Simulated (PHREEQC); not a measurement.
Part of a PHREEQC output (ion-association model, phreeqc.dat) (species under 1e-09 mol/kgw left out):

```
Initial solution 1.

-----------------------------Solution composition------------------------------

	Elements           Molality       Moles

	B                 2.500e-02   2.500e-02
	Cu(2)             3.400e-02   3.400e-02
	S(6)              3.400e-02   3.400e-02

----------------------------Description of solution----------------------------

                                       pH  =   4.255      Charge balance
                                       pe  =   4.000
    Specific Conductance (µS/cm,  70°C)  = 8088
                        Density (g/cm³)  =   0.98353
                               Volume (L)  =   1.02384
                        Activity of water  =   0.999
                 Ionic strength (mol/kgw)  =   7.724e-02
                       Mass of water (kg)  =   1.000e+00
                 Total alkalinity (eq/kg)  =  -1.422e-15
                       Temperature (°C)  =  70.00
                  Electrical balance (eq)  =  -1.367e-15
 Percent error, 100*(Cat-|An|)/(Cat+|An|)  =  -0.00
                               Iterations  =   9
                                  Total H  = 1.110879e+02
                                  Total O  = 5.571744e+01

----------------------------Distribution of species----------------------------

                                               Log       Log       Log    mole V
   Species          Molality    Activity  Molality  Activity     Gamma  cm³/mol

   H+              6.748e-05   5.558e-05    -4.171    -4.255    -0.084      0.00
   OH-             3.799e-09   2.903e-09    -8.420    -8.537    -0.117     -3.80
   H2O             5.551e+01   9.987e-01     1.744    -0.001     0.000     18.43
B             2.500e-02
   H3BO3           2.500e-02   2.545e-02    -1.602    -1.594     0.008     41.43
   H2BO3-          6.903e-07   5.378e-07    -6.161    -6.269    -0.108     (0)
Cu(2)         3.400e-02
   Cu+2            1.919e-02   7.685e-03    -1.717    -2.114    -0.397    -26.97
   CuSO4           1.459e-02   1.485e-02    -1.836    -1.828     0.008     16.49
   Cu2(OH)2+2      1.099e-04   4.048e-05    -3.959    -4.393    -0.434     (0)
   CuOH+           1.791e-06   1.381e-06    -5.747    -5.860    -0.113     (0)
   Cu(OH)2         5.092e-08   5.184e-08    -7.293    -7.285     0.008     (0)
S(6)          3.400e-02
   SO4-2           1.926e-02   7.223e-03    -1.715    -2.141    -0.426     17.05
   CuSO4           1.459e-02   1.485e-02    -1.836    -1.828     0.008     16.49
   HSO4-           1.549e-04   1.207e-04    -3.810    -3.918    -0.108     41.72

------------------------------Saturation indices-------------------------------

  Phase               SI** log IAP   log K(343 K,   1 atm)

  H2(g)           -16.69    -19.83   -3.14  H2
  H2O(g)           -0.52     -0.00    0.51  H2O
  O2(g)           -37.02    -40.10   -3.09  O2

**For a gas, SI = log10(fugacity). Fugacity = pressure * phi / 1 atm.
  For ideal gases, phi = 1.
```

Problem. What share of the S does its main species hold, and what mean charge does dissolved S carry?

Solution. SO4-2 holds 57 % of the S; over all its species the charge per S is -1.14.

No solid was allowed to form. At this temperature some constants are extrapolated from 25 °C, and those without enthalpy data are left unchanged. Rows of some solids may be left out of the saturation table. The pe isn't typed and stays at its default of 4, so the indices of metals, sulfur and redox gases mean little. Solids whose constants lack an enthalpy keep their 25 °C log K in the table.
